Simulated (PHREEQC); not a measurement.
PHREEQC input (ion-association model, phreeqc.dat):

```
SOLUTION 1
  temp 20
  units mol/kgw
  pH 7 charge
  N(5) 0.047
  Cl 0.0014
  Cu(2) 0.0007
END
```

Output (species under 1e-10 mol/kgw left out):

```
Initial solution 1.

-----------------------------Solution composition------------------------------

	Elements           Molality       Moles

	Cl                1.400e-03   1.400e-03
	Cu(2)             7.000e-04   7.000e-04
	N(5)              4.700e-02   4.700e-02

----------------------------Description of solution----------------------------

                                       pH  =   1.396      Charge balance
                                       pe  =   4.000
    Specific Conductance (µS/cm,  20°C)  = 15471
                        Density (g/cm³)  =   0.99988
                               Volume (L)  =   1.00318
                        Activity of water  =   0.998
                 Ionic strength (mol/kgw)  =   4.910e-02
                       Mass of water (kg)  =   1.000e+00
                 Total alkalinity (eq/kg)  =  -4.700e-02
                       Temperature (°C)  =  20.00
                  Electrical balance (eq)  =   1.474e-15
 Percent error, 100*(Cat-|An|)/(Cat+|An|)  =   0.00
                               Iterations  =  10
                                  Total H  = 1.110594e+02
                                  Total O  = 5.564722e+01

----------------------------Distribution of species----------------------------

                                               Log       Log       Log    mole V
   Species          Molality    Activity  Molality  Activity     Gamma  cm³/mol

   H+              4.700e-02   4.021e-02    -1.328    -1.396    -0.068      0.00
   H2O             5.551e+01   9.984e-01     1.744    -0.001     0.000     18.05
Cl            1.400e-03
   Cl-             1.399e-03   1.143e-03    -2.854    -2.942    -0.088     18.08
   CuCl+           9.975e-07   8.167e-07    -6.001    -6.088    -0.087      2.21
   CuCl2           4.691e-10   4.744e-10    -9.329    -9.324     0.005     24.79
Cu(2)         7.000e-04
   Cu+2            6.990e-04   3.406e-04    -3.156    -3.468    -0.312    -26.10
   CuCl+           9.975e-07   8.167e-07    -6.001    -6.088    -0.087      2.21
   CuCl2           4.691e-10   4.744e-10    -9.329    -9.324     0.005     24.79
   CuOH+           1.033e-10   8.457e-11    -9.986   -10.073    -0.087     (0)
N(5)          4.700e-02
   NO3-            4.700e-02   3.803e-02    -1.328    -1.420    -0.092     29.15

------------------------------Saturation indices-------------------------------

  Phase               SI** log IAP   log K(293 K,   1 atm)

  H2(g)           -10.83    -13.92   -3.09  H2
  H2O(g)           -1.63     -0.00    1.63  H2O
  O2(g)           -63.33    -66.18   -2.85  O2

**For a gas, SI = log10(fugacity). Fugacity = pressure * phi / 1 atm.
  For ideal gases, phi = 1.
```

This is a speciation only: nothing precipitates in the calculation. Species that the database lacks are ignored. Rows of some solids may be left out of the saturation table. The pe isn't typed and stays at its default of 4, so the indices of metals, sulfur and redox gases mean little.
